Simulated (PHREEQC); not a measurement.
PHREEQC input (ion-association model, phreeqc.dat):

```
SOLUTION 1
  temp 25
  units mmol/kgw
  pH 7 charge
  Na 38
  C(4) 0.0068
END
```

Output (species under 1e-10 mol/kgw left out):

```
Initial solution 1.

-----------------------------Solution composition------------------------------

	Elements           Molality       Moles

	C(4)              6.800e-06   6.800e-06
	Na                3.800e-02   3.800e-02

----------------------------Description of solution----------------------------

                                       pH  =  12.494      Charge balance
                                       pe  =   4.000
    Specific Conductance (µS/cm,  25°C)  = 8316
                        Density (g/cm³)  =   0.99875
                               Volume (L)  =   1.00277
                        Activity of water  =   0.999
                 Ionic strength (mol/kgw)  =   3.800e-02
                       Mass of water (kg)  =   1.000e+00
                 Total alkalinity (eq/kg)  =   3.800e-02
                       Total CO2 (mol/kg)  =   6.800e-06
                       Temperature (°C)  =  25.00
                  Electrical balance (eq)  =   2.776e-17
 Percent error, 100*(Cat-|An|)/(Cat+|An|)  =   0.00
                               Iterations  =  10
                                  Total H  = 1.110504e+02
                                  Total O  = 5.554422e+01

----------------------------Distribution of species----------------------------

                                               Log       Log       Log    mole V
   Species          Molality    Activity  Molality  Activity     Gamma  cm³/mol

   OH-             3.799e-02   3.151e-02    -1.420    -1.502    -0.081     -3.91
   H2O             5.551e+01   9.987e-01     1.744    -0.001     0.000     18.07
C(4)          6.800e-06
   CO3-2           4.986e-06   2.525e-06    -5.302    -5.598    -0.296     -4.64
   NaCO3-          1.793e-06   1.501e-06    -5.746    -5.824    -0.077     -0.70
   HCO3-           2.048e-08   1.727e-08    -7.689    -7.763    -0.074     24.92
   NaHCO3          3.073e-10   3.100e-10    -9.512    -9.509     0.004      1.80
Na            3.800e-02
   Na+             3.800e-02   3.192e-02    -1.420    -1.496    -0.076     -1.25
   NaCO3-          1.793e-06   1.501e-06    -5.746    -5.824    -0.077     -0.70
   NaHCO3          3.073e-10   3.100e-10    -9.512    -9.509     0.004      1.80

------------------------------Saturation indices-------------------------------

  Phase               SI** log IAP   log K(298 K,   1 atm)

  CO2(g)          -12.44    -13.90   -1.47  CO2
  H2(g)           -33.04    -36.14   -3.10  H2
  H2O(g)           -1.50     -0.00    1.50  H2O
  O2(g)           -17.21    -20.11   -2.89  O2

**For a gas, SI = log10(fugacity). Fugacity = pressure * phi / 1 atm.
  For ideal gases, phi = 1.
```

No solid was allowed to form. Rows of some solids may be left out of the saturation table. The pe isn't typed and stays at its default of 4, so the indices of metals, sulfur and redox gases mean little.
